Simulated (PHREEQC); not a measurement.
Part of a PHREEQC output (ion-association model, wateq4f.dat) (species under 1e-09 mol/kgw left out):

```
Initial solution 1.

-----------------------------Solution composition------------------------------

	Elements           Molality       Moles

	Ba                4.500e-02   4.500e-02
	Cl                1.700e-02   1.700e-02
	Mn(2)             3.400e-02   3.400e-02
	N(5)              1.580e-01   1.580e-01

----------------------------Description of solution----------------------------

                                       pH  =   1.873      Charge balance
                                       pe  =   4.000
                        Activity of water  =   0.995
                 Ionic strength (mol/kgw)  =   2.514e-01
                       Mass of water (kg)  =   1.000e+00
                 Total alkalinity (eq/kg)  =  -1.700e-02
                       Temperature (°C)  =  25.00
                  Electrical balance (eq)  =   6.063e-13
 Percent error, 100*(Cat-|An|)/(Cat+|An|)  =   0.00
                               Iterations  =   9
                                  Total H  = 1.110294e+02
                                  Total O  = 5.598022e+01

----------------------------Distribution of species----------------------------

                                               Log       Log       Log    mole V
   Species          Molality    Activity  Molality  Activity     Gamma  cm³/mol

   H+              1.700e-02   1.341e-02    -1.770    -1.873    -0.103      0.00
   H2O             5.551e+01   9.954e-01     1.744    -0.002     0.000     18.07
Ba            4.500e-02
   Ba+2            4.500e-02   1.237e-02    -1.347    -1.908    -0.561     (0)
Cl            1.700e-02
   Cl-             1.635e-02   1.135e-02    -1.786    -1.945    -0.158     (0)
   MnCl+           6.434e-04   4.658e-04    -3.192    -3.332    -0.140     (0)
   MnCl2           2.179e-06   2.309e-06    -5.662    -5.637     0.025     (0)
   MnCl3-          9.970e-09   7.219e-09    -8.001    -8.142    -0.140     (0)
Mn(2)         3.400e-02
   Mn+2            3.293e-02   1.007e-02    -1.482    -1.997    -0.514     (0)
   MnCl+           6.434e-04   4.658e-04    -3.192    -3.332    -0.140     (0)
   Mn(NO3)2        4.249e-04   4.502e-04    -3.372    -3.347     0.025     (0)
   MnCl2           2.179e-06   2.309e-06    -5.662    -5.637     0.025     (0)
   MnCl3-          9.970e-09   7.219e-09    -8.001    -8.142    -0.140     (0)
N(5)          1.580e-01
   NO3-            1.572e-01   1.060e-01    -0.804    -0.975    -0.171     (0)
   Mn(NO3)2        4.249e-04   4.502e-04    -3.372    -3.347     0.025     (0)

------------------------------Saturation indices-------------------------------

  Phase               SI** log IAP   log K(298 K,   1 atm)

  Birnessite      -30.11     13.49   43.60  MnO2
  H2(g)           -11.75    -14.90   -3.15  H2
  H2O(g)           -1.51     -0.00    1.51  H2O
  Hausmannite     -44.05     16.98   61.03  Mn3O4
  Manganite       -17.72      7.62   25.34  MnOOH
  MnCl2:4H2O       -8.60     -5.89    2.71  MnCl2:4H2O
  Nsutite         -29.07     13.49   42.56  MnO2
  O2(g)           -59.70    -62.59   -2.89  O2
  Pyrochroite     -13.46      1.74   15.20  Mn(OH)2
  Pyrolusite      -27.89     13.49   41.38  MnO2

**For a gas, SI = log10(fugacity). Fugacity = pressure * phi / 1 atm.
  For ideal gases, phi = 1.
```

### Question
What share of the Mn does its main species hold, and what mean charge does dissolved Mn carry?

### Answer
Mn+2 holds 97 % of the Mn; over all its species the charge per Mn is 1.96.

No solid was allowed to form. Rows of some solids may be left out of the saturation table. The pe isn't typed and stays at its default of 4, so the indices of metals, sulfur and redox gases mean little.
